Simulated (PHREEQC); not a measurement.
HCl is added in steps, without added water, to 1 kg of water holding 0.0093 mol CaSO4, 0.041 mol Na2HPO4 and 2.2e-06 mol H4SiO4, at 25 °C. O2 is buffered at 0.21 atm. CO2 from the air is kept out. Only these solids could form: Gypsum, Hydroxyapatite, SiO2(a), Halite.

Base run: PHREEQC, ion-association model, phreeqc.dat. Each further column changes one thing. The table gives H3PO4 (mol/kgw).

```tsv
HCl added (mol)	base	temperature from 25 to 85 °C	H4SiO4 from 2.2e-06 to 2.42e-06 mol/kgw	CaSO4 from 0.0093 to 0.0102 mol/kgw	no solid may form
0	3.12e-8	7.99e-8	3.12e-8	3.92e-8	1.63e-9
0.005531	1.17e-7	3.00e-7	1.17e-7	1.38e-7	1.95e-8
0.009219	2.30e-7	5.88e-7	2.30e-7	2.67e-7	5.30e-8
0.01475	5.68e-7	1.46e-6	5.68e-7	6.66e-7	1.57e-7
0.02028	1.45e-6	3.84e-6	1.45e-6	1.78e-6	3.74e-7
0.02397	3.07e-6	8.89e-6	3.07e-6	3.97e-6	6.39e-7
0.0295	1.03e-5	5.29e-5	1.03e-5	1.23e-5	1.45e-6
0.03503	2.08e-5	0.000123	2.08e-5	2.26e-5	4.01e-6
0.03872	2.77e-5	0.000165	2.77e-5	2.93e-5	1.29e-5
0.04425	0.00237	0.00239	0.00237	0.00235	0.00237
0.04978	0.00620	0.00628	0.00620	0.00616	0.00620
0.05347	0.00863	0.00880	0.00863	0.00857	0.00863
0.059	0.0120	0.0124	0.0120	0.0120	0.0120
```

 Away from 25 °C the constants follow the database's enthalpies or fits; those with neither stay at their 25 °C values. In at least one series the solution becomes supersaturated in solids that the run did not let form, among them Hydroxyapatite.
